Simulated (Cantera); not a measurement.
Feed: 1 mol Ti(OiPr)4, 0.15 mol NH3, 450 mol H2, 1.4 mol N2, held at 180 Torr.

Cantera equilibrium calculation (NASA polynomials, part measured and part estimated; ideal gas, pure solids and liquids). Candidate condensed phases: C, C6H6, C7H8, C8H18, H2O, Ti, TiC, TiN, TiO, TiO2, Ti2O3, Ti3O5, Ti4O7; 139 gas species. The feed counts by its element totals alone. TiC: taken at fixed stoichiometry. Rates play no part. All values below are at 1677 °C.

Base state: H2 0.985, CO 0.00851, N2 0.00280, H 0.00232, HCN 0.000633, C2H2 (acetylene) 0.000538, CH4 0.000113, HNC 3.28e-5 (mole fractions); condensed: C(graphite) + TiC(s).

Problem. What changes in the equilibrium state with this change: NH3 from 0.15 to 32 mol?

Solution. 
```csv
species,before,after
H2,0.985,0.956
N2,0.00280,0.0315
CO,0.00851,0.00749
HCN,0.000633,0.00209
HNC,3.28e-5,0.000108
CH4,0.000113,0.000107
C2H2 (acetylene),0.000538,0.000522
H,0.00232,0.00229
"C(graphite), mol",6.12,5.21
"TiC(s), mol",1.000,1.000
```
